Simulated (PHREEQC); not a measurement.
PHREEQC input (ion-association model, phreeqc.dat):

```
SOLUTION 1
  temp 35
  units mol/kgw
  pH 7 charge
  Cl 0.1576
  Sr 0.0088
  S(6) 3.1e-05
  Na 0.140062
END
```

Output (species under 1e-10 mol/kgw left out):

```
Initial solution 1.

-----------------------------Solution composition------------------------------

	Elements           Molality       Moles

	Cl                1.576e-01   1.576e-01
	Na                1.401e-01   1.401e-01
	S(6)              3.100e-05   3.100e-05
	Sr                8.800e-03   8.800e-03

----------------------------Description of solution----------------------------

                                       pH  =   6.816      Charge balance
                                       pe  =   4.000
    Specific Conductance (µS/cm,  35°C)  = 19617
                        Density (g/cm³)  =   1.00086
                               Volume (L)  =   1.00872
                        Activity of water  =   0.995
                 Ionic strength (mol/kgw)  =   1.665e-01
                       Mass of water (kg)  =   1.000e+00
                 Total alkalinity (eq/kg)  =   1.393e-17
                       Temperature (°C)  =  35.00
                  Electrical balance (eq)  =  -7.204e-13
 Percent error, 100*(Cat-|An|)/(Cat+|An|)  =  -0.00
                               Iterations  =   4
                                  Total H  = 1.110124e+02
                                  Total O  = 5.550634e+01

----------------------------Distribution of species----------------------------

                                               Log       Log       Log    mole V
   Species          Molality    Activity  Molality  Activity     Gamma  cm³/mol

   H+              1.906e-07   1.529e-07    -6.720    -6.816    -0.096      0.00
   OH-             1.895e-07   1.360e-07    -6.722    -6.866    -0.144     -3.27
   H2O             5.551e+01   9.948e-01     1.744    -0.002     0.000     18.12
Cl            1.576e-01
   Cl-             1.576e-01   1.143e-01    -0.802    -0.942    -0.139     18.63
Na            1.401e-01
   Na+             1.401e-01   1.055e-01    -0.854    -0.977    -0.123     -0.54
   NaSO4-          5.000e-06   3.770e-06    -5.301    -5.424    -0.123     16.88
S(6)          3.100e-05
   SO4-2           2.185e-05   6.706e-06    -4.661    -5.174    -0.513     17.04
   NaSO4-          5.000e-06   3.770e-06    -5.301    -5.424    -0.123     16.88
   SrSO4           4.147e-06   4.309e-06    -5.382    -5.366     0.017     24.56
   HSO4-           1.666e-10   1.251e-10    -9.778    -9.903    -0.125     41.19
Sr            8.800e-03
   Sr+2            8.796e-03   2.941e-03    -2.056    -2.532    -0.476    -17.14
   SrSO4           4.147e-06   4.309e-06    -5.382    -5.366     0.017     24.56
   SrOH+           1.313e-09   9.811e-10    -8.882    -9.008    -0.127     (0)

------------------------------Saturation indices-------------------------------

  Phase               SI** log IAP   log K(308 K,   1 atm)

  Celestite        -0.99     -7.71   -6.71  SrSO4
  H2(g)           -21.70    -24.82   -3.12  H2
  H2O(g)           -1.26     -0.00    1.26  H2O
  Halite           -3.50     -1.92    1.58  NaCl
  O2(g)           -36.66    -39.62   -2.96  O2

**For a gas, SI = log10(fugacity). Fugacity = pressure * phi / 1 atm.
  For ideal gases, phi = 1.
```

No solid was allowed to form. Complexes and solids missing from the database can't appear. Rows of some solids may be left out of the saturation table. The pe isn't typed and stays at its default of 4, so the indices of metals, sulfur and redox gases mean little. Solids whose constants lack an enthalpy keep their 25 °C log K in the table.
